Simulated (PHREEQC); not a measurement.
Synthetic water in mmol/kgw, 25 °C, pH 6.49, pe -1.7:

```json
[
 {"constituent": "Na", "mmol/kgw": "6.89"},
 {"constituent": "K", "mmol/kgw": "2.32"},
 {"constituent": "Ca", "mmol/kgw": "4.75"},
 {"constituent": "Mg", "mmol/kgw": "0.628"},
 {"constituent": "Cl", "mmol/kgw": "9.13"},
 {"constituent": "S(6)", "mmol/kgw": "2.66"},
 {"constituent": "Alkalinity (meq/kgw)", "mmol/kgw": "5.61"},
 {"constituent": "Fe(2)", "mmol/kgw": "0.0291"},
 {"constituent": "Br", "mmol/kgw": "0.00659"},
 {"constituent": "Ba", "mmol/kgw": "0.02"}
]
```

Valence states are taken as typed.

The numbers come from PHREEQC with the ion-association model, phreeqc.dat.

**Question.** The ionic strength comes out as 0.0255 mol/kgw. What activity coefficients do Fe+2, K+, MgHCO3+, CO3-2, HCO3- get?

**Answer.** Fe+2 0.56, K+ 0.86, MgHCO3+ 0.86, CO3-2 0.56, HCO3- 0.86.

This is a speciation only: nothing precipitates in the calculation. The solution is supersaturated, for example in Barite, so a real one may precipitate; this is no full list.
